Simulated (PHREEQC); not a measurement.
0.018 g of hydrous ferric oxide (600 m²/g; 0.2 weak and 0.005 strong sites per Fe, Dzombak-Morel constants, diffuse double layer) in 1 kg of water with 0.005 mol/kgw of an inert sodium salt and 7.1e-08 mol CdCl2, at 25 °C; the pH is set by adding NaOH or the inert anion's acid. Oxygen is held at 0.21 atm. No CO2 enters from the air. Precipitation was switched off in this run.

The series has 17 steps of pH, from 3 to 11.

Equilibrium calculation in PHREEQC: ion-association model, wateq4f.dat.

Task: Near which pH is half of the Cd sorbed, and on which side is more sorbed?

Result: Near pH 6.9, with more sorbed at higher pH.

The oxide is taken as insoluble; below pH 4 it would dissolve.
